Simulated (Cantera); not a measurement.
Cantera with NASA thermochemical tables; ideal gases at 1 bar, condensed phases pure. Values are per mole of reaction as written; species without (g) are pure solids or liquids, kept so even where they would boil at 1 bar.

O(g) + Cu = CuO

| T (K) | ΔH° (kJ) | ΔS° (J/K) | ΔG° (kJ) | log10 K |
|---|---|---|---|---|
| 300 | -405.2 | -151.6 | -359.8 | 62.64 |
| 350 | -405.4 | -152.1 | -352.2 | 52.56 |
| 425 | -405.4 | -152.2 | -340.8 | 41.88 |
| 500 | -405.3 | -152.0 | -329.3 | 34.41 |
| 575 | -405.1 | -151.6 | -318.0 | 28.88 |
| 650 | -404.9 | -151.2 | -306.6 | 24.64 |
| 725 | -404.6 | -150.7 | -295.3 | 21.27 |
| 800 | ___ | ___ | ___ | ___ |
| 875 | -403.8 | -149.8 | -272.7 | 16.28 |
| 950 | ___ | ___ | ___ | ___ |

Task: Some entries are withheld; supply them.

Result: 
- 800, ΔH° (kJ): -404.2
- 800, ΔS° (J/K): -150.3
- 800, ΔG° (kJ): -284.0
- 800, log10 K: 18.54
- 950, ΔH° (kJ): -403.4
- 950, ΔS° (J/K): -149.4
- 950, ΔG° (kJ): -261.5
- 950, log10 K: 14.38
